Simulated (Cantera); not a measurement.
An adiabatic, constant-volume homogeneous reactor starts with C2H4 : O2 : N2 = 1 : 6.98 : 46 (molar parts), equivalence ratio 0.43, at 1600 K and 101000 Pa.

Model: GRI-Mech 3.0 (53 species, 325 reactions), integrated in Cantera. GRI-Mech 3.0 was tuned for natural gas; its chemistry of ethylene as a main component is partial and can be far from experiment.

**Question.** Predict: time of steepest temperature rise; temperature at 3.00 s; equilibrium temperature; x(O2) at 3.00 s; x(H2O) at 3.00 s; x(CO) at 3.00 s; x(NO) at 3.00 s.

**Answer.** 
| Quantity | Result |
|---|---|
| time of steepest temperature rise | 40.7 µs |
| temperature at 3.00 s | 2357 K |
| equilibrium temperature | 2357 K |
| x(O2) at 3.00 s | 0.0678 (gas-phase equilibrium 0.0678) |
| x(H2O) at 3.00 s | 0.0347 (gas-phase equilibrium 0.0347) |
| x(CO) at 3.00 s | 0.00182 (gas-phase equilibrium 0.00182) |
| x(NO) at 3.00 s | 0.0104 (gas-phase equilibrium 0.0104) |
